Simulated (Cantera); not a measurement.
Input (Python, Cantera) and output of one run.

```python
import numpy as np
import cantera as ct

gas_names = """
    O2 N
""".split()
cond_names = """
    CrN(s) Cr2O3(s) Cr2O3(L)
""".split()


# ... load() reads the species with a 1 bar reference pressure and builds the phases ...
species = {s.name: s for s in load("nasa_gas.yaml", gas_names) + load("nasa_condensed.yaml", cond_names)}
# Each term lists the table entries of one substance; the one whose range holds T is used.
reactions = {
    '4 CrN + 3 O2(g) = 2 Cr2O3 + 4 N(g)':
        [(-4, ['CrN(s)']), (-3, ['O2']), (2, ['Cr2O3(s)', 'Cr2O3(L)']), (4, ['N'])],
}


def pick(names, T):
    return next(species[n] for n in names if species[n].thermo.min_temp <= T <= species[n].thermo.max_temp)


results = []
for label, terms in reactions.items():
    print(label)
    print("     T/K   dH/kJ  dS/(J/K)   dG/kJ   log10 K")
    for T in [300, 375, 475, 575, 675, 775, 875, 975, 1075, 1175, 1275, 1375]:
        used = [(nu, pick(names, T)) for nu, names in terms]
        dH = sum(nu * s.thermo.h(T) for nu, s in used) / 1e6
        dS = sum(nu * s.thermo.s(T) for nu, s in used) / 1e3
        dG = dH - T * dS / 1e3
        logK = -dG * 1e6 / (ct.gas_constant * T * np.log(10))
        results.append((label, T, dH, dS, dG, logK, [s.name for _, s in used]))
        print(f"{T:8g} {dH:8.1f} {dS:8.1f} {dG:8.1f} {logK:8.2f}")
```

It prints:

```
4 CrN + 3 O2(g) = 2 Cr2O3 + 4 N(g)
     T/K   dH/kJ  dS/(J/K)   dG/kJ   log10 K
     300     89.8      8.7     87.1   -15.17
     375     91.9     15.1     86.2   -12.01
     475     94.4     20.9     84.4    -9.28
     575     96.8     25.6     82.1    -7.46
     675     99.4     29.7     79.3    -6.14
     775    101.9     33.2     76.2    -5.13
     875    104.2     36.0     72.7    -4.34
     975    106.4     38.3     69.0    -3.70
    1075    108.4     40.3     65.1    -3.16
    1175    110.2     42.0     60.9    -2.71
    1275    112.0     43.4     56.7    -2.32
    1375    113.5     44.6     52.3    -1.99
```

Standard-state values (1 bar) from the NASA 1993 polynomials, evaluated with Cantera. Condensed species are held in their standard states even where they would react or evaporate.
